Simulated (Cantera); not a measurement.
**Dilute partial oxidation**

A perfectly stirred reactor is fed with 0.680 % C2H4, 0.827 % O2, 98.5 % N2, equivalence ratio 2.5, at 1.00 bar; it is held at 1550 K, and followed from long to short residence time.

Model: GRI-Mech 3.0 (53 species, 325 reactions), integrated in Cantera. GRI-Mech 3.0 was tuned for natural gas; its chemistry of ethylene as a main component is partial and can be far from experiment.

| τ (s) | x C2H4 | x O2 | x CH4 | x C2H | x CH3 | x HCO |
|---|---|---|---|---|---|---|
| 6.1 | 1.22e-5 | 3.68e-5 | 0.000395 | 4.81e-9 | 7.72e-6 | 1.04e-10 |
| 1.0 | 3.25e-5 | 0.000102 | 0.000331 | 1.28e-8 | 1.44e-5 | 4.11e-10 |
| 0.17 | 7.37e-5 | 0.000226 | 0.000248 | 3.41e-8 | 2.49e-5 | 2.29e-9 |
| 0.027 | 0.000154 | 0.000457 | 0.000184 | 9.14e-8 | 4.09e-5 | 1.70e-8 |
| 0.0045 | 0.000324 | 0.000894 | 0.000146 | 2.16e-7 | 5.75e-5 | 1.20e-7 |
| 0.00074 | 0.000853 | 0.00206 | 0.000135 | 4.78e-7 | 8.09e-5 | 7.38e-7 |
| 0.00012 | 0.00269 | 0.00500 | 0.000118 | 8.30e-7 | 0.000131 | 2.86e-6 |
x: mole fraction; the columns are a selection and need not sum to one.
